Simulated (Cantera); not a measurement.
**Adiabatic ignition**

An adiabatic, constant-volume homogeneous reactor starts with CH4 : O2 : N2 = 1 : 3.39 : 12.7 (molar parts), at 1800 K and 140000 Pa.

Cantera simulation using GRI-Mech 3.0 (53 species, 325 reactions); the numbers are that mechanism's predictions, not measurements.

```
t (s)     T (K)  P (bar)   x CH4    x O2    x HO2   x H2O2     x HCO    x CH2O
--------  -----  -------  ------  ------  -------  -------  --------  --------
2.00e-6    1800     1.40  0.0585   0.198  2.51e-6  2.35e-8  5.08e-11   4.84e-7
4.31e-6    1800     1.40  0.0585   0.198  5.34e-6  5.87e-8  3.16e-10   2.67e-6
9.28e-6    1800     1.40  0.0584   0.198  1.12e-5  1.35e-7   2.20e-9   1.47e-5
2.00e-5    1799     1.40  0.0581   0.198  2.28e-5  3.02e-7   2.17e-8   8.84e-5
4.31e-5    1804     1.40  0.0561   0.197  6.48e-5  1.08e-6   5.42e-7  0.000675
9.28e-5    2650     2.14  <1e-12  0.0803  1.18e-5  2.67e-7   3.15e-8  9.84e-11
0.000200   2835     2.27  <1e-12  0.0785  1.75e-5  5.27e-7   1.65e-8  8.74e-11
0.000431   2829     2.26  <1e-12  0.0760  1.70e-5  5.18e-7   1.60e-8  8.60e-11
0.000928   2821     2.25  <1e-12  0.0729  1.62e-5  5.02e-7   1.54e-8  8.44e-11
0.00200    2815     2.25  <1e-12  0.0710  1.57e-5  4.93e-7   1.51e-8  8.33e-11
0.00431    2814     2.24  <1e-12  0.0706  1.56e-5  4.91e-7   1.50e-8  8.32e-11
0.00928    2814     2.24  <1e-12  0.0706  1.56e-5  4.91e-7   1.50e-8  8.32e-11
0.0200     2814     2.24  <1e-12  0.0706  1.56e-5  4.91e-7   1.50e-8  8.32e-11
0.0431     2814     2.24  <1e-12  0.0706  1.56e-5  4.91e-7   1.50e-8  8.32e-11
0.0928     2814     2.24  <1e-12  0.0706  1.56e-5  4.91e-7   1.50e-8  8.32e-11
0.200      2814     2.24  <1e-12  0.0706  1.56e-5  4.91e-7   1.50e-8  8.32e-11
```
x: mole fraction; the columns are a selection and need not sum to one.

```
Quantity                                                            Result
---------------------------------  ---------------------------------------
time of steepest temperature rise                                  77.1 µs
temperature at 0.200 s                                              2814 K
equilibrium temperature                                             2814 K
x(CH4) at 0.200 s                    <1e-12 (gas-phase equilibrium <1e-12)
x(O2) at 0.200 s                     0.0706 (gas-phase equilibrium 0.0706)
x(HO2) at 0.200 s                  1.56e-5 (gas-phase equilibrium 1.56e-5)
```
